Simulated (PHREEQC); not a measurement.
H2SO4 is added in steps, without added water, to 1 kg of water holding 0.075 mol NaH2PO4, 3.3e-05 mol Na2CO3 and 0.064 mol NaCl, at 25 °C. Oxygen is held at 0.21 atm. CO2 is held at log p = -3.4 (atm). No solid was allowed to form.

Base run: PHREEQC, ion-association model, phreeqc.dat. Each further column changes one thing. The table gives pH.

| H2SO4 added (mol) | base | NaH2PO4 replaced by (NH4)2HPO4 at the same molality | NaCl left out | Na2CO3 from 3.3e-05 to 0.00033 mol/kgw | solids may form |
|---|---|---|---|---|---|
| 0 | 4.50 | 7.92 | 4.55 | 4.84 | 4.50 |
| 0.001937 | 3.38 | ___ | 3.40 | 3.45 | 3.38 |
| 0.003875 | 3.06 | 7.57 | 3.08 | 3.10 | 3.06 |
| 0.00775 | 2.73 | 7.30 | 2.75 | 2.75 | 2.73 |
| 0.009687 | 2.62 | 7.19 | 2.64 | ___ | 2.62 |
| 0.01162 | 2.52 | 7.09 | 2.55 | ___ | 2.52 |
| 0.01356 | 2.44 | 7.00 | 2.46 | 2.45 | 2.44 |
| 0.01744 | 2.31 | ___ | 2.33 | 2.32 | 2.31 |
| 0.01937 | 2.25 | 6.73 | 2.27 | 2.25 | 2.25 |
| 0.02131 | 2.19 | 6.64 | 2.21 | 2.20 | 2.19 |
| 0.02325 | 2.14 | 6.55 | 2.16 | 2.15 | 2.14 |
| 0.02712 | 2.05 | 6.35 | 2.07 | 2.05 | 2.05 |
| 0.02906 | 2.01 | 6.23 | 2.03 | 2.01 | 2.01 |
| 0.031 | 1.97 | 6.10 | 1.99 | 1.97 | 1.97 |

**Question.** Fill in the missing entries.

**Answer.** 
- 0.001937, NaH2PO4 replaced by (NH4)2HPO4 at the same molality: 7.74
- 0.009687, Na2CO3 from 3.3e-05 to 0.00033 mol/kgw: 2.63
- 0.01162, Na2CO3 from 3.3e-05 to 0.00033 mol/kgw: 2.54
- 0.01744, NaH2PO4 replaced by (NH4)2HPO4 at the same molality: 6.82

 Solids allowed in the column 'solids may form': Halite.
